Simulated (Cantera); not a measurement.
Predominance diagram of Si at 1475 K against the partial pressures of N2 and Cl2 (log10, bar). Source: NASA polynomial tables (part measured, part estimated), evaluated in Cantera. Candidates: Si(s), Si3N4(s). Only these pure phases compete in this equilibrium. The tables' values for SiN are old estimates.

**Question.** Which phase is stable at these pairs, and which metal-bearing vapour leads over it? (-1, -23); (-14, -23); (-3, -14.4); (1, -14.4); (-13, -20.1); (-12, -17.2); (0, -14.4)

**Answer.** 
```
log p(N2)  log p(Cl2)     phase  chief vapour  log p (bar)
---------  ----------  --------  ------------  -----------
-1                -23  Si3N4(s)            Si        -10.6
-14               -23     Si(s)            Si         -8.2
-3              -14.4  Si3N4(s)         SiCl2         -7.6
1               -14.4  Si3N4(s)         SiCl2        -10.3
-13             -20.1     Si(s)            Si         -8.2
-12             -17.2     Si(s)            Si         -8.2
0               -14.4  Si3N4(s)         SiCl2         -9.6
```
